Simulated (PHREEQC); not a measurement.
Solution (25 °C): 3.8 mmol/kgw NaOH and 5.1 mmol/kgw K2SiO3. Closed to the air; pH follows from the charge balance.

All values are PHREEQC results (ion-association model, wateq4f.dat), not measurements.

Each row changes one thing in this solution. No solid was allowed to form.

```tsv
case	pH	ionic strength (mol/kgw)
as made	11.88	0.0143
NaOH left out	11.65	0.0104
diluted 100-fold with water	10.03	0.000140
K2SiO3 replaced by K2SO4 at the same molality	11.52	0.0186
temperature from 25 to 55 °C	11.04	0.0143
0.00012 mol/kgw Mg(NO3)2 added	11.88	0.0145
K2SiO3 from 0.0051 to 0.00102 mol/kgw	11.64	0.00588
```

Species that the database lacks are ignored. Some of these states are supersaturated (in Brucite, for instance). Away from 25 °C the constants follow the database's enthalpies or fits; those with neither stay at their 25 °C values.
